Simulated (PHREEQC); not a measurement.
0.029 g of hydrous ferric oxide (600 m²/g; 0.2 weak and 0.005 strong sites per Fe, Dzombak-Morel constants, diffuse double layer) in 1 kg of water with 0.05 mol/kgw of an inert sodium salt and 0.00011 mol CdCl2, 6.2e-06 mol NaF and 0.0001 mol PbCl2, at 25 °C; the pH is set by adding NaOH or the inert anion's acid. Oxygen alone is held at its pressure in air (log pO2 = -0.68). CO2 from the air is kept out. Precipitation was switched off in this run.

Base run: PHREEQC, ion-association model, wateq4f.dat. Each further column changes one thing. The table gives F sorbed (%).

```
pH   base  no electrostatic term (-no_edl)  background salt from 0.05 to 0.005 mol/kgw  oxide from 0.029 to 0.15 g/kgw
---  ----  -------------------------------  ------------------------------------------  ------------------------------
3    29.2                              0.1                                           …                            69.0
3.5  37.1                              0.1                                        75.0                            76.5
4.5  31.7                              0.1                                        60.6                               …
5    23.2                              0.1                                           …                            61.7
5.5  15.3                              0.1                                        31.5                            48.5
6.5   7.6                              0.0                                        14.3                            23.8
7     3.9                              0.0                                           …                            13.2
7.5   1.5                              0.0                                         2.5                               …
8.5   0.2                              0.0                                         0.3                               …
9     0.1                              0.0                                         0.1                               …
```

Task: Some entries are withheld; supply them.

Result: 
- 3, background salt from 0.05 to 0.005 mol/kgw: 70.0
- 4.5, oxide from 0.029 to 0.15 g/kgw: 71.6
- 5, background salt from 0.05 to 0.005 mol/kgw: 45.5
- 7, background salt from 0.05 to 0.005 mol/kgw: 6.6
- 7.5, oxide from 0.029 to 0.15 g/kgw: 6.4
- 8.5, oxide from 0.029 to 0.15 g/kgw: 1.1
- 9, oxide from 0.029 to 0.15 g/kgw: 0.4

The oxide is taken as insoluble; below pH 4 it would dissolve. In at least one series the solution becomes supersaturated in solids that the run did not let form, among them Cd(OH)2.
